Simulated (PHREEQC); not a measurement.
Make-up at 50 °C: 0.062 mol/kgw CsOH, 0.00075 mol/kgw NiSO4, 0.013 mol/kgw Ba(OH)2 and 0.067 mol/kgw SrCl2. Closed to the air; pH follows from the charge balance.

Computed with PHREEQC (ion-association model, wateq4f.dat).

This is a speciation only: nothing precipitates in the calculation.

Task: What pH, activity of water does the model give?

Result: pH 12.03; activity of water 0.994.

Task: In which forms is Sr present?

Result: Sr+2 97 %, SrOH+ 2.1 % of the Sr.

The solution is supersaturated, for example in Barite, Celestite, so a real one may precipitate; this is no full list. In wateq4f.dat the enthalpy of Ni(OH)2 has the wrong sign, so its saturation index can't be trusted away from 25 °C. Away from 25 °C the constants follow the database's enthalpies or fits; those with neither stay at their 25 °C values.
